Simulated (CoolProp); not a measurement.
CHF3 (R23) at 293.15 K and 1.4 MPa is compressed adiabatically to 9.48 MPa with isentropic efficiency 0.7. Each further row changes one setting.

The numbers come from the reference Helmholtz-energy equation of state, Penoncello 2003 in CoolProp.

```
case             work (kJ/kg)  final temperature (K)  final density (kg/m³)
---------------  ------------  ---------------------  ---------------------
as stated                94.3                  437.5                    216
efficiency 1             66.0                  413.5                    242
efficiency 0.65           102                  443.8                    210
```
